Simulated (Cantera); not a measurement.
Cantera with NASA thermochemical tables; ideal gases at 1 bar, condensed phases pure. Values are per mole of reaction as written; species without (g) are pure solids or liquids, kept so even where they would boil at 1 bar.

### Question
Between 300 and 2300 K, where is each reaction favourable under standard conditions?
- 3 Ba(OH)₂ → 3 Ba + 6 H(g) + 2 O₃(g)

### Answer
- 3 Ba(OH)₂ → 3 Ba + 6 H(g) + 2 O₃(g): ΔG° is 4121 kJ at 300 K and 2283 kJ at 2300 K; it stays positive (K < 1). ΔH° is 4296 kJ and ΔS° 875 J/K at 2300 K.
